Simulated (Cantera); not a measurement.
Feed: 1 mol CHF3, 0.023 mol F2, at 2175 K.

Points: P (Pa) = 1, 6.8, 46, 320, 2200, 15000, 100000.

Cantera's Mixture.equilibrate('TP', solver="vcs", rtol=1e-11, max_steps=5000) on the NASA tables stopped like this:

```
T = 2175 K  P = 1 Pa  gas = 3.03 mol
   x: F 6.563e-01  HF 3.291e-01  CF 6.719e-03  CF2 6.608e-03
   condensed (mol): C(gr) 0.9579
T = 2175 K  P = 6.8 Pa  gas = 2.931 mol
   x: F 6.131e-01  HF 3.411e-01  CF2 3.921e-02  CF 6.276e-03
   condensed (mol): C(gr) 0.8661
T = 2175 K  P = 46 Pa  gas = 2.61 mol
   x: F 4.576e-01  HF 3.831e-01  CF2 1.477e-01  CF4 5.661e-03  CF 4.684e-03  CF3 1.212e-03
   condensed (mol): C(gr) 0.5842
ERROR: FAILURE its = 5001!

*******************************************************************************
CanteraError thrown by MultiPhase::equilibrate:
VCS solver failed. Return code: -1
*******************************************************************************
```

Problem. What got this run through?

Solution. This is not unique; one that fits is The failure is numerical, not chemical. The same input converged with solver="gibbs", rtol=1e-10, max_steps=50000, and the result passed a check of the equilibrium conditions:
```
T = 2175 K  P = 1 Pa  gas = 3.03 mol
   x: F 6.563e-01  HF 3.291e-01  CF 6.719e-03  CF2 6.608e-03
   condensed (mol): C(gr) 0.9579
T = 2175 K  P = 6.8 Pa  gas = 2.931 mol
   x: F 6.131e-01  HF 3.411e-01  CF2 3.921e-02  CF 6.276e-03
   condensed (mol): C(gr) 0.8661
T = 2175 K  P = 46 Pa  gas = 2.61 mol
   x: F 4.576e-01  HF 3.831e-01  CF2 1.477e-01  CF4 5.661e-03  CF 4.684e-03  CF3 1.212e-03
   condensed (mol): C(gr) 0.5842
T = 2175 K  P = 320 Pa  gas = 2.063 mol
   x: HF 4.846e-01  CF2 2.149e-01  F 2.093e-01  CF4 8.337e-02  CF3 5.610e-03  CF 2.142e-03
   condensed (mol): C(gr) 0.3685
T = 2175 K  P = 2200 Pa  gas = 1.707 mol
   x: HF 5.858e-01  CF4 2.131e-01  CF2 1.311e-01  F 6.232e-02  CF3 7.004e-03
   condensed (mol): C(gr) 0.3994
T = 2175 K  P = 15000 Pa  gas = 1.579 mol
   x: HF 6.334e-01  CF4 2.868e-01  CF2 5.823e-02  F 1.591e-02  CF3 5.416e-03
   condensed (mol): C(gr) 0.4465
T = 2175 K  P = 100000 Pa  gas = 1.536 mol
   x: HF 6.511e-01  CF4 3.175e-01  CF2 2.373e-02  F 3.933e-03  CF3 3.637e-03
   condensed (mol): C(gr) 0.4703
```

The gas is ideal and each condensed phase is pure. Gases not in the tables: C2F6 and larger saturated fluorocarbons.
